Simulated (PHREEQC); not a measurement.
Model water analysis in mg/L, 50 °C, pH 6.6, pe -1.8:

```
constituent          mg/L
------------------  -----
Na                   2570
K                     262
Ca                    343
Mg                    487
Cl                   5570
S(6) as SO4           652
Alkalinity as HCO3  0.617
Sr                    247
Ba                   2.75
```

Valence states are taken as typed.

Computed with PHREEQC (ion-association model, phreeqc.dat).

This is a speciation only: nothing precipitates in the calculation.

**Question.** What specific conductance, charge-balance error, density does the model give?

**Answer.** specific conductance 26800 µS/cm; charge-balance error 3.1 %; density 0.996 g/cm³.

**Question.** In which forms is S present?

**Answer.** SO4-2 49 %, MgSO4 32 %, NaSO4- 8.8 %, CaSO4 6.7 %, SrSO4 2.7 %, KSO4- 0.9 % of the S.

Saturation is exceeded, for instance for Barite, Celestite; the values hold only as long as no solid forms. At this temperature some constants are extrapolated from 25 °C, and those without enthalpy data are left unchanged.
